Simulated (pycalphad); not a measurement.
# The B-Hf system

All values are pycalphad results on the COST 507 light-alloy database (1999) (1 atm), not direct measurements. These are 1990s assessments: newer ones move some temperatures and phases. Diffusion is slow at the low end, where real alloys seldom reach equilibrium.

Phases 1 to 3 are ordered by rising Hf content. The map covers 500 K to 3900 K; reactions that its mapper missed or could not classify are not listed.

```json
[
 {"reaction on cooling": "B2M + liquid → BM", "T (K)": "2377.1", "Hf in phase 1 (wt.%)": "89.2", "Hf in phase 2 (wt.%)": "94.3", "Hf in phase 3 (wt.%)": "98.3"},
 {"reaction on cooling": "liquid → β-boron + B2M", "T (K)": "?", "Hf in phase 1 (wt.%)": "none", "Hf in phase 2 (wt.%)": "?", "Hf in phase 3 (wt.%)": "89.2"},
 {"reaction on cooling": "liquid → BM + bcc", "T (K)": "?", "Hf in phase 1 (wt.%)": "94.3", "Hf in phase 2 (wt.%)": "?", "Hf in phase 3 (wt.%)": "99.94"}
]
```

**Question.** What belongs in the gaps?

**Answer.** 
- liquid → β-boron + B2M, T (K): 2337.9
- liquid → β-boron + B2M, Hf in phase 2 (wt.%): 14.2
- liquid → BM + bcc, T (K): 2153.6
- liquid → BM + bcc, Hf in phase 2 (wt.%): 98.9

Database names, with the compositions (at.%) that they take in these runs: B2M: B 67 Hf 33; BM: B 50 Hf 50. An entry "none" or "no" means that the model of the phase leaves that element out.
